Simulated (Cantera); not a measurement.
Predominance diagram of B at 825 K against the partial pressures of O2 and N2 (log10, bar). Source: NASA polynomial tables (part measured, part estimated), evaluated in Cantera. Candidates: B(s), BN(s), B2O3(l). Only these pure phases compete in this equilibrium. 

```
log p(N2) \ log p(O2)
        columns: -34, -32.5, -30.9, -29.4, -27.8, -26.3, -24.7, -23.2, -21.6, -20.1, -18.5, -17, -15.5, -13.9, -12.4, -10.8, -9.3, -7.7, -6.2, -4.6, -3.1, -1.5, 0
      0  A A A B B B B B B B B B B B B B B B B B B B B
   -2.1  A A B B B B B B B B B B B B B B B B B B B B B
   -4.2  A A B B B B B B B B B B B B B B B B B B B B B
   -6.3  A B B B B B B B B B B B B B B B B B B B B B B
   -8.4  B B B B B B B B B B B B B B B B B B B B B B B
  -10.5  B B B B B B B B B B B B B B B B B B B B B B B
  -12.6  B B B B B B B B B B B B B B B B B B B B B B B
  -14.7  B B B B B B B B B B B B B B B B B B B B B B B
  -16.8  B B B B B B B B B B B B B B B B B B B B B B B
  -18.9  B B B B B B B B B B B B B B B B B B B B B B B
    -21  B B B B B B B B B B B B B B B B B B B B B B B
```

A: BN(s); B: B2O3(l).
